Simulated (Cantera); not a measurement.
Source: NASA polynomial tables (part measured, part estimated), evaluated in Cantera. Values are per mole of reaction as written; species without (g) are pure solids or liquids, kept so even where they would boil at 1 bar.

3 NO2(g) + 6 Cr ⇌ 2 O3(g) + 3 Cr2N

```
T (K)  ΔH° (kJ)  ΔS° (J/K)  ΔG° (kJ)  log10 K
-----  --------  ---------  --------  -------
300      -195.5     -189.3    -138.7    24.16
473      -190.0     -174.9    -107.3    11.85
573         ___        ___       ___      ___
673      -183.1     -162.6     -73.6     5.71
773      -179.6     -157.9     -57.6     3.89
873      -176.2     -153.7     -42.0     2.51
973      -172.8     -150.0     -26.8     1.44
1073     -169.5     -146.8     -12.0     0.58
1173     -166.7     -144.3       2.6    -0.11
1273     -164.3     -142.4      16.9    -0.69
1373        ___        ___       ___      ___
1473     -160.6     -139.6      45.1    -1.60
```

Question: Fill in the missing entries.

Answer: 
- 573, ΔH° (kJ): -186.5
- 573, ΔS° (J/K): -168.2
- 573, ΔG° (kJ): -90.1
- 573, log10 K: 8.22
- 1373, ΔH° (kJ): -162.3
- 1373, ΔS° (J/K): -140.8
- 1373, ΔG° (kJ): 31.1
- 1373, log10 K: -1.18
